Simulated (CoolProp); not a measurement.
The fluid at 339.46 K and 6.15 MPa is throttled through a valve to 3.06 MPa with no heat exchange. The same conditions are run with several fluids, on thermodynamics alone (safety and materials aside).

The numbers come from the reference Helmholtz-energy equation of state of each fluid (acetone: Lemmon 2006; R227EA: Lemmon 2016; sulfur dioxide: Gao 2016; n-pentane: Thol 2019; n-dodecane: Lemmon 2004) in CoolProp.

**Question.** Rank acetone, R227EA, sulfur dioxide, n-pentane, n-dodecane by temperature change (K), highest first.

**Answer.** n-dodecane (+1.2), acetone (+0.9), n-pentane (+0.8), sulfur dioxide (+0.2), R227EA (-0.8)

| fluid | final density (kg/m³) |
|---|---|
| acetone | 740 |
| R227EA | 1220 |
| sulfur dioxide | 1250 |
| n-pentane | 582 |
| n-dodecane | 717 |
